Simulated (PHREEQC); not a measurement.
Part of a PHREEQC output (ion-association model, phreeqc.dat) (species under 1e-09 mol/kgw left out):

```
Initial solution 1.

-----------------------------Solution composition------------------------------

	Elements           Molality       Moles

	F                 2.469e-02   2.469e-02
	Na                4.500e-03   4.500e-03
	Si                3.100e-05   3.100e-05

----------------------------Description of solution----------------------------

                                       pH  =   2.689      Charge balance
                                       pe  =   4.000
    Specific Conductance (µS/cm,  25°C)  = 1260
                        Density (g/cm³)  =   0.99742
                               Volume (L)  =   1.00318
                        Activity of water  =   0.999
                 Ionic strength (mol/kgw)  =   6.727e-03
                       Mass of water (kg)  =   1.000e+00
                 Total alkalinity (eq/kg)  =  -2.019e-02
                       Temperature (°C)  =  25.00
                  Electrical balance (eq)  =   5.963e-19
 Percent error, 100*(Cat-|An|)/(Cat+|An|)  =   0.00
                               Iterations  =  10
                                  Total H  = 1.110325e+02
                                  Total O  = 5.550622e+01

----------------------------Distribution of species----------------------------

                                               Log       Log       Log    mole V
   Species          Molality    Activity  Molality  Activity     Gamma  cm³/mol

   H+              2.210e-03   2.045e-03    -2.656    -2.689    -0.034      0.00
   H2O             5.551e+01   9.995e-01     1.744    -0.000     0.000     18.07
F             2.469e-02
   HF              1.744e-02   1.746e-02    -1.759    -1.758     0.001     12.50
   F-              6.218e-03   5.694e-03    -2.206    -2.245    -0.038     -1.27
   HF2-            4.161e-04   3.815e-04    -3.381    -3.418    -0.038     22.11
   SiF6-2          3.100e-05   2.207e-05    -4.509    -4.656    -0.147     42.76
   NaF             1.348e-05   1.350e-05    -4.870    -4.870     0.001      7.26
Na            4.500e-03
   Na+             4.487e-03   4.119e-03    -2.348    -2.385    -0.037     -1.40
   NaF             1.348e-05   1.350e-05    -4.870    -4.870     0.001      7.26
Si            3.100e-05
   SiF6-2          3.100e-05   2.207e-05    -4.509    -4.656    -0.147     42.76

------------------------------Saturation indices-------------------------------

  Phase               SI** log IAP   log K(298 K,   1 atm)

  Chalcedony       -7.06    -10.61   -3.55  SiO2
  H2(g)           -13.43    -16.53   -3.10  H2
  H2O(g)           -1.50     -0.00    1.50  H2O
  O2(g)           -56.43    -59.32   -2.89  O2
  Quartz           -6.63    -10.61   -3.98  SiO2
  SiO2(a)          -7.90    -10.61   -2.71  SiO2

**For a gas, SI = log10(fugacity). Fugacity = pressure * phi / 1 atm.
  For ideal gases, phi = 1.
```

Task: What share of the F does its main species hold, and what mean charge does dissolved F carry?

Result: HF holds 71 % of the F; over all its species the charge per F is -0.27.

Precipitation was switched off in this run. Complexes and solids missing from the database can't appear. SiF6-2 is the database's only silicon fluoride. Rows of some solids may be left out of the saturation table. The pe isn't typed and stays at its default of 4, so the indices of metals, sulfur and redox gases mean little. The printed conductance leaves out ions that have no diffusion coefficient in the database.
